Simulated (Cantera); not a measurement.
A closed system holds: 1 mol SiC, a varied amount of H₂O, 270 mol N₂, 0.14 mol CO₂, at 1.30 mbar.

Method: chemical equilibrium by Gibbs-energy minimisation in Cantera with the NASA 1993 tables (ideal gas, pure condensed phases). Candidate condensed phases: C, C₆H₆, C₇H₈, C₈H₁₈, H₂O, Si, SiC, SiO₂, Si₂N₂O, Si₃N₄; 151 gas species. N₂ is the only nitrogen source here; it is nearly inert below about 1500 K, so the nitride shown seldom forms there in practice. Mutual solubility and eutectic melting of coexisting phases are not modelled. Equilibrium is a limit: real reactors are often held back by kinetics, nucleation or transport.

Problem. What condenses at these points (T in K, n(H₂O) in mol): (1498, 0.31); (1423, 0.021); (1373, 0.31); (1298, 0.6); (1523, 0.16); (1248, 0.16); (1548, 0.31); (1323, 0.16)?

Solution. 
```json
[
 {"T (K)": "1498", "n(H₂O) in mol": "0.31", "condensed phases": "SiC + Si₂N₂O", "Si condensed (%)": "91.7"},
 {"T (K)": "1423", "n(H₂O) in mol": "0.021", "condensed phases": "SiC + Si₂N₂O", "Si condensed (%)": "99.3"},
 {"T (K)": "1373", "n(H₂O) in mol": "0.31", "condensed phases": "SiC + Si₂N₂O", "Si condensed (%)": "99.8"},
 {"T (K)": "1298", "n(H₂O) in mol": "0.6", "condensed phases": "C + Si₂N₂O", "Si condensed (%)": "100.0"},
 {"T (K)": "1523", "n(H₂O) in mol": "0.16", "condensed phases": "SiC + Si₂N₂O", "Si condensed (%)": "85.3"},
 {"T (K)": "1248", "n(H₂O) in mol": "0.16", "condensed phases": "C + Si₂N₂O + Si₃N₄", "Si condensed (%)": "100.0"},
 {"T (K)": "1548", "n(H₂O) in mol": "0.31", "condensed phases": "SiC", "Si condensed (%)": "77.4"},
 {"T (K)": "1323", "n(H₂O) in mol": "0.16", "condensed phases": "C + SiC + Si₂N₂O", "Si condensed (%)": "100.0"}
]
```
